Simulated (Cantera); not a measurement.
## Ignition delay

Mixture: 9.51 % C₂H₄, 19.0 % O₂, 71.5 % N₂, at 8.60 bar, adiabatic and at constant volume. Ignition delay is the time to a rise of 400 K.

Cantera simulation using GRI-Mech 3.0 (53 species, 325 reactions); the numbers are that mechanism's predictions, not measurements. GRI-Mech 3.0 was tuned for natural gas; its chemistry of ethylene as a main component is partial and can be far from experiment.

```
T0 (K)  delay (ms)
------  ----------
1175          1.74
1225         0.487
1275         0.152
1325        0.0536
1375        0.0215
1425        0.0107
1475       0.00643
1525       0.00441
1575       0.00327
```

```
Item                                                    Result
--------------------------------------------------  ----------
apparent activation energy between 1475 and 1575 K  130 kJ/mol
```
